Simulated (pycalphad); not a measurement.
CALPHAD calculation (pycalphad, COST 507 light-alloy database (1999)), 1 atm. These are 1990s assessments: newer ones move some temperatures and phases. Kinetics are ignored, which matters at the lower temperatures.

**Question.** Which phases does B-90 at.% N hold at 387 °C, with what compositions and amounts?

**Answer.** BN_HP4 with 50.0 at.% N and gas with >99.99 at.% N. The lever rule gives (90 − 50.0)/(100.0 − 50.0) = 0.80 of gas and 0.20 of BN_HP4.

**Question.** Which phases does B-88 at.% N hold at 2414 °C, with what compositions and amounts?

**Answer.** liquid with 0.01 at.% N and gas with 99.99 at.% N. The lever rule gives (88 − 0.0)/(100.0 − 0.0) = 0.88 of gas and 0.12 of liquid.

**Question.** Which phases does B-7 at.% N hold at 494 °C, with what compositions and amounts?

**Answer.** β-boron with none at.% N and BN_HP4 with 50.0 at.% N. The lever rule gives (7 − 0.0)/(50.0 − 0.0) = 0.14 of BN_HP4 and 0.86 of β-boron.

**Question.** Which phases does B-32 at.% N hold at 600 °C, with what compositions and amounts?

**Answer.** β-boron with none at.% N and BN_HP4 with 50.0 at.% N. The lever rule gives (32 − 0.0)/(50.0 − 0.0) = 0.64 of BN_HP4 and 0.36 of β-boron.

Database names, with the compositions (at.%) that they take in these runs: BN_HP4: B 50 N 50. An entry "none" or "no" means that the model of the phase leaves that element out.
